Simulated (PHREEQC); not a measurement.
PHREEQC input (ion-association model, wateq4f.dat):

```
SOLUTION 1
  temp 25
  units mmol/kgw
  pH 7 charge
  S(6) 0.065
  Ag 0.13
  F 2.22
  N(5) 6
  Cu(2) 3
  Si 0.12
  Na 0.24
END
```

Output (species under 1e-12 mol/kgw left out):

```
Initial solution 1.

-----------------------------Solution composition------------------------------

	Elements           Molality       Moles

	Ag                1.300e-04   1.300e-04
	Cu(2)             3.000e-03   3.000e-03
	F                 2.220e-03   2.220e-03
	N(5)              6.000e-03   6.000e-03
	Na                2.400e-04   2.400e-04
	S(6)              6.500e-05   6.500e-05
	Si                1.200e-04   1.200e-04

----------------------------Description of solution----------------------------

                                       pH  =   3.117      Charge balance
                                       pe  =   4.000
                        Activity of water  =   1.000
                 Ionic strength (mol/kgw)  =   1.018e-02
                       Mass of water (kg)  =   1.000e+00
                 Total alkalinity (eq/kg)  =  -1.980e-03
                       Temperature (°C)  =  25.00
                  Electrical balance (eq)  =   1.839e-16
 Percent error, 100*(Cat-|An|)/(Cat+|An|)  =   0.00
                               Iterations  =  11
                                  Total H  = 1.110146e+02
                                  Total O  = 5.552483e+01

----------------------------Distribution of species----------------------------

                                               Log       Log       Log    mole V
   Species          Molality    Activity  Molality  Activity     Gamma  cm³/mol

   H+              8.371e-04   7.641e-04    -3.077    -3.117    -0.040      0.00
   OH-             1.457e-11   1.310e-11   -10.837   -10.883    -0.046     (0)
   H2O             5.551e+01   9.998e-01     1.744    -0.000     0.000     18.07
Ag            1.300e-04
   Ag+             1.294e-04   1.166e-04    -3.888    -3.933    -0.045     (0)
   AgNO3           3.213e-07   3.221e-07    -6.493    -6.492     0.001     (0)
   AgF             2.341e-07   2.347e-07    -6.631    -6.630     0.001     (0)
   AgSO4-          8.222e-08   7.410e-08    -7.085    -7.130    -0.045     (0)
Cu(2)         3.000e-03
   Cu+2            2.952e-03   1.988e-03    -2.530    -2.702    -0.172     (0)
   CuF+            3.527e-05   3.179e-05    -4.453    -4.498    -0.045     (0)
   CuSO4           1.320e-05   1.323e-05    -4.879    -4.878     0.001     (0)
   CuOH+           2.888e-08   2.601e-08    -7.539    -7.585    -0.045     (0)
   Cu2(OH)2+2      4.487e-10   2.960e-10    -9.348    -9.529    -0.181     (0)
   Cu(OH)2         7.093e-11   7.110e-11   -10.149   -10.148     0.001     (0)
F             2.220e-03
   HF              1.005e-03   1.007e-03    -2.998    -2.997     0.001     (0)
   F-              9.771e-04   8.787e-04    -3.010    -3.056    -0.046     (0)
   CuF+            3.527e-05   3.179e-05    -4.453    -4.498    -0.045     (0)
   SiF6-2          3.163e-05   2.106e-05    -4.500    -4.676    -0.177     (0)
   HF2-            3.776e-06   3.395e-06    -5.423    -5.469    -0.046     (0)
   H2F2            2.636e-06   2.643e-06    -5.579    -5.578     0.001     (0)
   AgF             2.341e-07   2.347e-07    -6.631    -6.630     0.001     (0)
   NaF             1.092e-07   1.094e-07    -6.962    -6.961     0.001     (0)
N(5)          6.000e-03
   NO3-            6.000e-03   5.387e-03    -2.222    -2.269    -0.047     (0)
   AgNO3           3.213e-07   3.221e-07    -6.493    -6.492     0.001     (0)
Na            2.400e-04
   Na+             2.399e-04   2.164e-04    -3.620    -3.665    -0.045     (0)
   NaF             1.092e-07   1.094e-07    -6.962    -6.961     0.001     (0)
   NaSO4-          3.909e-08   3.536e-08    -7.408    -7.452    -0.044     (0)
S(6)          6.500e-05
   SO4-2           4.899e-05   3.260e-05    -4.310    -4.487    -0.177     (0)
   CuSO4           1.320e-05   1.323e-05    -4.879    -4.878     0.001     (0)
   HSO4-           2.685e-06   2.422e-06    -5.571    -5.616    -0.045     (0)
   AgSO4-          8.222e-08   7.410e-08    -7.085    -7.130    -0.045     (0)
   NaSO4-          3.909e-08   3.536e-08    -7.408    -7.452    -0.044     (0)
Si            1.200e-04
   H4SiO4          8.837e-05   8.858e-05    -4.054    -4.053     0.001     (0)
   SiF6-2          3.163e-05   2.106e-05    -4.500    -4.676    -0.177     (0)
   H3SiO4-         1.898e-11   1.709e-11   -10.722   -10.767    -0.045     (0)

------------------------------Saturation indices-------------------------------

  Phase               SI** log IAP   log K(298 K,   1 atm)

  Ag2O            -14.21     -1.63   12.58  Ag2O
  AgF:4H2O         -7.54     -6.99    0.55  AgF:4H2O
  AgMetal           5.58     -7.93  -13.51  Ag
  Antlerite        -8.41     -0.12    8.29  Cu3(OH)4SO4
  Brochantite     -11.93      3.41   15.34  Cu4(OH)6SO4
  Chalcanthite     -4.55     -7.19   -2.64  CuSO4:5H2O
  Chalcedony       -0.50     -4.05   -3.55  SiO2
  Cristobalite     -0.47     -4.05   -3.59  SiO2
  Cu(OH)2          -5.11      3.53    8.64  Cu(OH)2
  Cu2(OH)3NO3      -7.56      1.68    9.24  Cu2(OH)3NO3
  CuF2             -8.19     -8.81   -0.62  CuF2
  CuF2:2H2O        -4.26     -8.81   -4.55  CuF2:2H2O
  CuOCuSO4        -15.19     -3.66   11.53  CuO:CuSO4
  CuSO4           -10.20     -7.19    3.01  CuSO4
  Dioptase         -7.02     -0.52    6.50  CuSiO3:H2O
  H2(g)           -14.23    -17.38   -3.15  H2
  H2O(g)           -1.51     -0.00    1.51  H2O
  Langite         -13.38      3.41   16.79  Cu4(OH)6SO4:H2O
  Mirabilite      -10.70    -11.82   -1.11  Na2SO4:10H2O
  O2(g)           -54.72    -57.61   -2.89  O2
  Quartz           -0.07     -4.05   -3.98  SiO2
  Silicagel        -1.03     -4.05   -3.02  SiO2
  SiO2(a)          -1.34     -4.05   -2.71  SiO2
  Tenorite         -4.09      3.53    7.62  CuO
  Thenardite      -11.64    -11.82   -0.18  Na2SO4

**For a gas, SI = log10(fugacity). Fugacity = pressure * phi / 1 atm.
  For ideal gases, phi = 1.
```

No solid was allowed to form. SiF6-2 is the database's only silicon fluoride. Rows of some solids may be left out of the saturation table. The pe isn't typed and stays at its default of 4, so the indices of metals, sulfur and redox gases mean little.
